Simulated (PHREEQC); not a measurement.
A PHREEQC input (ion-association model, wateq4f.dat):

```
SOLUTION 1
  temp 17
  units M
  pH 6.44
  pe 8.3
  Na 0.0733
  K 0.00195
  Ca 0.0351
  Mg 0.0412
  Cl 0.0575
  S(6) 0.041 as SO4
  Alkalinity 0.348 as HCO3
  Ba 0.0068
  Li 0.000517
  Si 0.0134 as SiO2
  Sr 0.00943
  F 0.000116
END
USE solution 1
EQUILIBRIUM_PHASES 1
  Celestite 0 0
  Chalcedony 0 0
  CO2(g) -2.5 10
END
```

It stops with these messages:

```
ERROR: Calculations terminating due to input errors.
```

The fault: a unit that the program doesn't know. The line should read `units mg/L` where the input has `units M`. With the mend the run ends at pH 5.30 and ionic strength 1.67e-5 mol/kgw.
